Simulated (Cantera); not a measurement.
A closed system holds: 1 mol acetone, 0.2 mol NH3, 4.5 mol N2, held at 1848.15 K and 100 Torr.

These are equilibrium values from Cantera (NASA tables, ideal gas, pure condensed phases), not measurements of a reactor. Candidate condensed phases: C, C6H6, C7H8, C8H18, H2O; 136 gas species. The feed counts by its element totals alone. The numbers say what is thermodynamically allowed, not how fast it happens.

Base state: N2 0.515, H2 0.368, CO 0.112, HCN 0.00336, H 0.000882, HNC 0.000142, C2H2 (acetylene) 9.50e-5, CH4 1.19e-5 (mole fractions); condensed: C(graphite).

Problem. What changes in the equilibrium state with this change: temperature from 1848.15 K to 1898 K?

Solution. 
```json
[
 {"species": "N2", "before": "0.515", "after": "0.514"},
 {"species": "H2", "before": "0.368", "after": "0.368"},
 {"species": "CO", "before": "0.112", "after": "0.112"},
 {"species": "HCN", "before": "0.00336", "after": "0.00420"},
 {"species": "H", "before": "0.000882", "after": "0.00130"},
 {"species": "C2H2 (acetylene)", "before": "9.50e-5", "after": "0.000138"},
 {"species": "HNC", "before": "0.000142", "after": "0.000196"},
 {"species": "CH4", "before": "1.19e-5", "after": "1.02e-5"},
 {"species": "C(graphite), mol", "before": "1.97", "after": "1.96"}
]
```
